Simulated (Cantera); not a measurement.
A perfectly stirred reactor is fed with C2H4 : O2 : N2 = 1 : 2.31 : 8.68 (molar parts), equivalence ratio 1.3, at 0.410 bar; it is adiabatic with a 523 K inlet, and is followed from long to short residence time, starting on the burning branch (τ in s: 0.057, 0.022, 0.0087, 0.0034, 0.0013, 0.00053, 0.00021, 8.2e-05, 3.2e-05, 1.3e-05, 4.9e-06).

Model: GRI-Mech 3.0 (53 species, 325 reactions), integrated in Cantera. GRI-Mech 3.0 was tuned for natural gas; its chemistry of ethylene as a main component is partial and can be far from experiment.

### Question
Predict: blow-out, bracketed by the residence times tried; x(C2H4) at τ = 57.0 ms; x(O2) at τ = 57.0 ms; x(CH2CO) at τ = 57.0 ms; x(HCO) at τ = 57.0 ms; x(NO) at τ = 57.0 ms; x(C2H4) at τ = 0.530 ms; x(O2) at τ = 0.530 ms; x(CH2CO) at τ = 0.530 ms; x(HCO) at τ = 0.530 ms; x(NO) at τ = 0.530 ms.

### Answer
| Quantity | Value |
|---|---|
| blow-out, bracketed by the residence times tried | burning at 82.0 µs, out at 32.0 µs |
| x(C2H4) at τ = 57.0 ms | 2.04e-6 |
| x(O2) at τ = 57.0 ms | 0.00184 |
| x(CH2CO) at τ = 57.0 ms | 3.98e-7 |
| x(HCO) at τ = 57.0 ms | 1.25e-7 |
| x(NO) at τ = 57.0 ms | 0.00109 |
| x(C2H4) at τ = 0.530 ms | 0.000119 |
| x(O2) at τ = 0.530 ms | 0.00880 |
| x(CH2CO) at τ = 0.530 ms | 2.89e-5 |
| x(HCO) at τ = 0.530 ms | 7.36e-6 |
| x(NO) at τ = 0.530 ms | 0.000288 |
